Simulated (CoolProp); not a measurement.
A single-stage vapour-compression cycle with the fluid: evaporating at 282.15 K (dew point), condensing at 338.15 K (bubble point), superheat 2 K, subcooling 0 K, compressor efficiency 0.75, no pressure losses. The same conditions are run with several fluids, on thermodynamics alone (safety and materials aside).

The numbers come from the reference Helmholtz-energy equation of state of each fluid (R236EA: Rui 2013; R1234ze(Z): Akasaka 2019; n-perfluorobutane: Gao 2022; R141b: Lemmon 2006; isohexane: Lemmon 2006; n-perfluoropentane: Gao 2022) in CoolProp.

```tsv
fluid	cooling COP	pressure ratio	discharge temperature (K)	refrigerating effect (kJ/kg)	volumetric capacity (kJ/m³)
R236EA	2.63	6.06	338.2	93.6	717
R1234ze(Z)	?	?	?	144	716
n-perfluorobutane	?	5.27	338.1	29.9	498
R141b	3.11	6.80	358.2	169	357
isohexane	2.90	8.45	338.1	?	119
n-perfluoropentane	2.01	?	338.2	37.9	214
```

### Question
Fill in the missing entries.

### Answer

- R1234ze(Z), cooling COP: 2.92
- R1234ze(Z), pressure ratio: 6.00
- R1234ze(Z), discharge temperature (K): 351.9
- n-perfluorobutane, cooling COP: 1.67
- isohexane, refrigerating effect (kJ/kg): 232
- n-perfluoropentane, pressure ratio: 7.07

The compression ends wet for: R236EA; n-perfluorobutane; isohexane; n-perfluoropentane.
